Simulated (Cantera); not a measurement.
A perfectly stirred reactor is fed with C₂H₄ : O₂ : N₂ = 1 : 6.25 : 61.9 (molar parts), equivalence ratio 0.48, at 500000 Pa; it is adiabatic with a 748 K inlet, and is followed from long to short residence time, starting on the burning branch (τ in s: 0.026, 0.013, 0.0063, 0.0031, 0.0015, 0.00076, 0.00037, 0.00018, 9.1e-05, 4.5e-05, 2.2e-05, 1.1e-05).

Detailed kinetics in Cantera: GRI-Mech 3.0 (53 species, 325 reactions). GRI-Mech 3.0 was tuned for natural gas; its chemistry of ethylene as a main component is partial and can be far from experiment.

Question: What does this change do: 0.52 parts H2 added?

Answer: 
```json
[
 {"quantity": "blow-out, bracketed by the residence times tried", "before": "burning at 13.0 ms, out at 6.30 ms", "after": "burning at 3.10 ms, out at 1.50 ms"},
 {"quantity": "x(C₂H₄) at τ = 26.0 ms", "before": "8.09e-5", "after": "3.78e-5"},
 {"quantity": "x(O₂) at τ = 26.0 ms", "before": "0.0485", "after": "0.0437"},
 {"quantity": "x(CH₂CO) at τ = 26.0 ms", "before": "4.32e-5", "after": "2.00e-5"},
 {"quantity": "x(NO) at τ = 26.0 ms", "before": "1.59e-7", "after": "6.11e-7"},
 {"quantity": "x(H₂O₂) at τ = 26.0 ms", "before": "9.23e-7", "after": "2.95e-7"},
 {"quantity": "x(C₂H₄) at τ = 0.370 ms", "before": "0.0145", "after": "0.0144"},
 {"quantity": "x(O₂) at τ = 0.370 ms", "before": "0.0904", "after": "0.0897"},
 {"quantity": "x(CH₂CO) at τ = 0.370 ms", "before": "<1e-12", "after": "<1e-12"},
 {"quantity": "x(NO) at τ = 0.370 ms", "before": "<1e-12", "after": "<1e-12"},
 {"quantity": "x(H₂O₂) at τ = 0.370 ms", "before": "<1e-12", "after": "<1e-12"}
]
```

Question: What does this change do: inlet temperature 748 to 425 K?

Answer: 
```
quantity                                                                      before                                    after
------------------------------------------------  ----------------------------------  ---------------------------------------
blow-out, bracketed by the residence times tried  burning at 13.0 ms, out at 6.30 ms                              not reached
x(C₂H₄) at τ = 26.0 ms                                                       8.09e-5                                   0.0145
x(O₂) at τ = 26.0 ms                                                          0.0485                                   0.0904
x(CH₂CO) at τ = 26.0 ms                                                      4.32e-5                                   <1e-12
x(NO) at τ = 26.0 ms                                                         1.59e-7                                   <1e-12
x(H₂O₂) at τ = 26.0 ms                                                       9.23e-7                                   <1e-12
x(C₂H₄) at τ = 0.370 ms                                                       0.0145                                   0.0145
x(O₂) at τ = 0.370 ms                                                         0.0904                                   0.0904
x(CH₂CO) at τ = 0.370 ms                                                      <1e-12                                   <1e-12
x(NO) at τ = 0.370 ms                                                         <1e-12                                   <1e-12
x(H₂O₂) at τ = 0.370 ms                                                       <1e-12                                   <1e-12
state                                                                    not reached  not burning at any residence time tried
```

Question: What does this change do: O2 6.25 to 3.9 parts?

Answer: 
```
quantity                                                                      before                               after
------------------------------------------------  ----------------------------------  ----------------------------------
blow-out, bracketed by the residence times tried  burning at 13.0 ms, out at 6.30 ms  burning at 6.30 ms, out at 3.10 ms
x(C₂H₄) at τ = 26.0 ms                                                       8.09e-5                             4.61e-5
x(O₂) at τ = 26.0 ms                                                          0.0485                              0.0144
x(CH₂CO) at τ = 26.0 ms                                                      4.32e-5                             2.12e-5
x(NO) at τ = 26.0 ms                                                         1.59e-7                             5.13e-7
x(H₂O₂) at τ = 26.0 ms                                                       9.23e-7                             3.05e-7
x(C₂H₄) at τ = 0.370 ms                                                       0.0145                              0.0150
x(O₂) at τ = 0.370 ms                                                         0.0904                              0.0584
x(CH₂CO) at τ = 0.370 ms                                                      <1e-12                              <1e-12
x(NO) at τ = 0.370 ms                                                         <1e-12                              <1e-12
x(H₂O₂) at τ = 0.370 ms                                                       <1e-12                              <1e-12
```
